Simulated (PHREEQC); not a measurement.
Part of a PHREEQC output (ion-association model, phreeqc.dat) (species under 1e-09 mol/kgw left out):

```
Initial solution 1.

-----------------------------Solution composition------------------------------

	Elements           Molality       Moles

	Na                5.100e-05   5.100e-05
	P                 1.600e-03   1.600e-03

----------------------------Description of solution----------------------------

                                       pH  =   2.897      Charge balance
                                       pe  =   4.000
    Specific Conductance (µS/cm,  20°C)  = 437
                        Density (g/cm³)  =   0.99830
                               Volume (L)  =   1.00186
                        Activity of water  =   1.000
                 Ionic strength (mol/kgw)  =   1.369e-03
                       Mass of water (kg)  =   1.000e+00
                 Total alkalinity (eq/kg)  =  -1.549e-03
                       Temperature (°C)  =  20.00
                  Electrical balance (eq)  =  -4.326e-18
 Percent error, 100*(Cat-|An|)/(Cat+|An|)  =  -0.00
                               Iterations  =  10
                                  Total H  = 1.110172e+02
                                  Total O  = 5.551262e+01

----------------------------Distribution of species----------------------------

                                               Log       Log       Log    mole V
   Species          Molality    Activity  Molality  Activity     Gamma  cm³/mol

   H+              1.318e-03   1.268e-03    -2.880    -2.897    -0.017      0.00
   H2O             5.551e+01   9.999e-01     1.744    -0.000     0.000     18.05
Na            5.100e-05
   Na+             5.100e-05   4.896e-05    -4.292    -4.310    -0.018     -1.75
P             1.600e-03
   H2PO4-          1.369e-03   1.315e-03    -2.864    -2.881    -0.018     33.32
   H3PO4           2.309e-04   2.310e-04    -3.637    -3.636     0.000     47.12
   HPO4-2          7.361e-08   6.257e-08    -7.133    -7.204    -0.071      6.87

------------------------------Saturation indices-------------------------------

  Phase               SI** log IAP   log K(293 K,   1 atm)

  H2(g)           -13.83    -16.92   -3.09  H2
  H2O(g)           -1.63     -0.00    1.63  H2O
  O2(g)           -57.32    -60.18   -2.85  O2

**For a gas, SI = log10(fugacity). Fugacity = pressure * phi / 1 atm.
  For ideal gases, phi = 1.
```

Problem. What share of the P does its main species hold, and what mean charge does dissolved P carry?

Solution. H2PO4- holds 86 % of the P; over all its species the charge per P is -0.86.

No solid was allowed to form. Rows of some solids may be left out of the saturation table. The pe isn't typed and stays at its default of 4, so the indices of metals, sulfur and redox gases mean little.
